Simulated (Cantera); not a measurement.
A Cantera script and what it prints.

```python
import numpy as np
import cantera as ct

gas_names = """
    C CN CO CO2 C2 CCN CNC C2N2 C2O C3 C3O2 C4 C4N2 C5 N NCO NO NO2 NO3 N2 N2O O O2 O3 Si SiC SiC2 SiN
    SiO SiO2 Si2 Si2C Si2N Si3
""".split()
cond_names = """
    C(gr) Si(cr) Si(L) SiC(b) SiO2(Lqz) SiO2(hqz) SiO2(L) Si2N2O(s) Si3N4(a)
""".split()


def load(file, names, dense=False):
    # The tables refer to 1 bar. Condensed volumes are neglected.
    table = {s.name: s for s in ct.Species.list_from_file(file)}
    out = []
    for n in names:
        d = dict(table[n].input_data)
        d["thermo"] = dict(d["thermo"], **{"reference-pressure": 1e5})
        if dense:
            d["equation-of-state"] = {"model": "constant-volume", "density": "1e6 g/cm^3"}
        out.append(ct.Species.from_dict(d))
    return out


gas = ct.Solution(thermo="ideal-gas", species=load("nasa_gas.yaml", gas_names))
cond = {s.name: ct.Solution(thermo="fixed-stoichiometry", species=[s], name=s.name)
        for s in load("nasa_condensed.yaml", cond_names, dense=True)}
atoms = {
    'Si': {'Si': 1},
    'CO2': {'C': 1, 'O': 2},
    'N2': {'N': 2},
    'O2': {'O': 2},
}
top_T = {'C(gr)': 4500, 'SiC(b)': 3050, 'Si2N2O(s)': 2100, 'Si3N4(a)': 2400}  # K; cautious upper limits of use, not melting points


def equilibrate(T, P, feed):
    n = {}
    for name, mol in feed.items():
        for a, k in atoms[name].items():
            n[a] = n.get(a, 0.0) + k * mol
    gas.TPX = T, P, n
    mass = sum(n.values()) * gas.mean_molecular_weight
    gas.equilibrate("TP")
    valid = [c for c in cond.values() if c.min_temp <= T <= top_T.get(c.name, c.max_temp)]
    mix = ct.Mixture([(gas, mass / gas.mean_molecular_weight)] + [(c, 0.0) for c in valid])
    mix.T, mix.P = T, P
    mix.equilibrate("TP", solver="gibbs", rtol=1e-10, max_steps=50000)
    return mix


results = []
feed = {'Si': 1, 'CO2': 0.32, 'N2': 91, 'O2': 0.0051}  # mol
for P in [0.1, 1.5, 22, 320, 4600, 68000, 1000000]:
    for T in [925, 1000, 1075, 1150, 1225, 1300, 1375, 1450, 1525, 1600, 1675, 1750, 1825, 1900]:
        mix = equilibrate(T, P, feed)
        results.append((T, P, feed, dict(zip(mix.species_names, mix.species_moles))))

for T, P, feed, n in results:
    print(f"{T:7g} {P:10.4g}  " + (" + ".join(c for c in cond_names if n.get(c, 0) > 1e-12) or "gas only"))
```

Result:

```
    925        0.1  C(gr) + Si2N2O(s)
   1000        0.1  C(gr) + Si2N2O(s)
   1075        0.1  C(gr) + Si2N2O(s)
   1150        0.1  SiC(b) + Si2N2O(s)
   1225        0.1  SiC(b) + Si2N2O(s)
   1300        0.1  SiC(b) + Si2N2O(s)
   1375        0.1  Si(cr) + SiC(b)
   1450        0.1  SiC(b)
   1525        0.1  SiC(b)
   1600        0.1  gas only
   1675        0.1  gas only
   1750        0.1  gas only
   1825        0.1  gas only
   1900        0.1  gas only
    925        1.5  C(gr) + Si2N2O(s)
   1000        1.5  C(gr) + Si2N2O(s)
   1075        1.5  C(gr) + Si2N2O(s)
   1150        1.5  C(gr) + Si2N2O(s)
   1225        1.5  SiC(b) + Si2N2O(s)
   1300        1.5  SiC(b) + Si2N2O(s)
   1375        1.5  SiC(b) + Si2N2O(s)
   1450        1.5  Si(cr) + SiC(b)
   1525        1.5  SiC(b)
   1600        1.5  SiC(b)
   1675        1.5  SiC(b)
   1750        1.5  gas only
   1825        1.5  gas only
   1900        1.5  gas only
    925         22  C(gr) + Si2N2O(s)
   1000         22  C(gr) + Si2N2O(s)
   1075         22  C(gr) + Si2N2O(s)
   1150         22  C(gr) + Si2N2O(s)
   1225         22  C(gr) + Si2N2O(s)
   1300         22  SiC(b) + Si2N2O(s)
   1375         22  SiC(b) + Si2N2O(s)
   1450         22  SiC(b) + Si2N2O(s)
   1525         22  SiC(b) + Si2N2O(s) + Si3N4(a)
   1600         22  Si(cr) + SiC(b)
   1675         22  SiC(b)
   1750         22  SiC(b)
   1825         22  gas only
   1900         22  gas only
    925        320  C(gr) + Si2N2O(s)
   1000        320  C(gr) + Si2N2O(s)
   1075        320  C(gr) + Si2N2O(s)
   1150        320  C(gr) + Si2N2O(s)
   1225        320  C(gr) + Si2N2O(s)
   1300        320  C(gr) + Si2N2O(s)
   1375        320  C(gr) + SiC(b) + Si2N2O(s)
   1450        320  SiC(b) + Si2N2O(s)
   1525        320  SiC(b) + Si2N2O(s)
   1600        320  SiC(b) + Si2N2O(s)
   1675        320  SiC(b) + Si3N4(a)
   1750        320  Si(L) + SiC(b)
   1825        320  Si(L) + SiC(b)
   1900        320  SiC(b)
    925       4600  C(gr) + SiO2(hqz) + Si2N2O(s)
   1000       4600  C(gr) + Si2N2O(s)
   1075       4600  C(gr) + Si2N2O(s)
   1150       4600  C(gr) + Si2N2O(s)
   1225       4600  C(gr) + Si2N2O(s)
   1300       4600  C(gr) + Si2N2O(s)
   1375       4600  C(gr) + Si2N2O(s)
   1450       4600  C(gr) + Si2N2O(s)
   1525       4600  SiC(b) + Si2N2O(s)
   1600       4600  SiC(b) + Si2N2O(s)
   1675       4600  SiC(b) + Si2N2O(s)
   1750       4600  SiC(b) + Si2N2O(s) + Si3N4(a)
   1825       4600  SiC(b) + Si3N4(a)
   1900       4600  SiC(b) + Si3N4(a)
    925    6.8e+04  C(gr) + SiO2(hqz) + Si2N2O(s)
   1000    6.8e+04  C(gr) + SiO2(hqz) + Si2N2O(s)
   1075    6.8e+04  C(gr) + Si2N2O(s)
   1150    6.8e+04  C(gr) + Si2N2O(s)
   1225    6.8e+04  C(gr) + Si2N2O(s)
   1300    6.8e+04  C(gr) + Si2N2O(s)
   1375    6.8e+04  C(gr) + Si2N2O(s)
   1450    6.8e+04  C(gr) + Si2N2O(s)
   1525    6.8e+04  C(gr) + Si2N2O(s)
   1600    6.8e+04  C(gr) + Si2N2O(s)
   1675    6.8e+04  C(gr) + Si2N2O(s) + Si3N4(a)
   1750    6.8e+04  SiC(b) + Si2N2O(s) + Si3N4(a)
   1825    6.8e+04  Si2N2O(s) + Si3N4(a)
   1900    6.8e+04  Si2N2O(s) + Si3N4(a)
    925      1e+06  C(gr) + SiO2(hqz) + Si2N2O(s)
   1000      1e+06  C(gr) + SiO2(hqz) + Si2N2O(s)
   1075      1e+06  C(gr) + SiO2(hqz) + Si2N2O(s)
   1150      1e+06  C(gr) + SiO2(hqz) + Si2N2O(s)
   1225      1e+06  C(gr) + Si2N2O(s)
   1300      1e+06  C(gr) + Si2N2O(s)
   1375      1e+06  C(gr) + Si2N2O(s)
   1450      1e+06  C(gr) + Si2N2O(s)
   1525      1e+06  C(gr) + Si2N2O(s)
   1600      1e+06  C(gr) + Si2N2O(s)
   1675      1e+06  C(gr) + Si2N2O(s)
   1750      1e+06  C(gr) + Si2N2O(s)
   1825      1e+06  C(gr) + Si2N2O(s) + Si3N4(a)
   1900      1e+06  Si2N2O(s) + Si3N4(a)
```

These are equilibrium values from Cantera (NASA tables, ideal gas, pure condensed phases), not measurements of a reactor. N2 is the only nitrogen source here; it is nearly inert below about 1500 K, so the nitride shown seldom forms there in practice. Mutual solubility and eutectic melting of coexisting phases are not modelled. The tables hold silica as quartz up to 1696 K and as liquid above; real silica turns to tridymite and cristobalite and melts near 1996 K.
